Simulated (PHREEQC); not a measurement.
Predominance of Ca at 40 °C: total Ca 3e-05 mol/kgw, in an inert sodium salt; pH is set by adding NaOH or an inert acid, and the ionic strength runs from 0.0012 to 0.46 mol/kgw over the map. No CO2 enters from the air. The second axis is log10 of total P in mol/kgw; Ca is present as Ca, under 0.21 atm of O2. The run lets Portlandite, Hydroxyapatite precipitate or redissolve, and no other solid.  Each point names the form that holds most of the Ca.

The numbers come from PHREEQC with the ion-association model, wateq4f.dat.

```
log total P | pH from 2 to 12 in steps of 0.83
  -1.2 | a a a a a a c b b b b b b
 -1.62 | a a a a a a c b b b b b b
 -2.03 | a a a a a a a b b b b b b
 -2.45 | a a a a a a a b b b b b b
 -2.87 | a a a a a a a b b b b b b
 -3.28 | a a a a a a a b b b b b b
  -3.7 | a a a a a a a a b b b b b
 -4.12 | a a a a a a a a b b b b b
 -4.53 | a a a a a a a a b b b b b
 -4.95 | a a a a a a a a a b b b b
 -5.37 | a a a a a a a a a a a a a
 -5.78 | a a a a a a a a a a a a a
  -6.2 | a a a a a a a a a a a a a
```

Key: a = Ca+2, b = Hydroxyapatite (solid), c = CaHPO4 (aq).

Phases and species missing from the database can't appear, and slow reactions may keep a real system off this map. H3PO4, which wateq4f.dat lacks, is added to it with the constant of phreeqc.dat. Constants without temperature data keep their 25 °C values here.
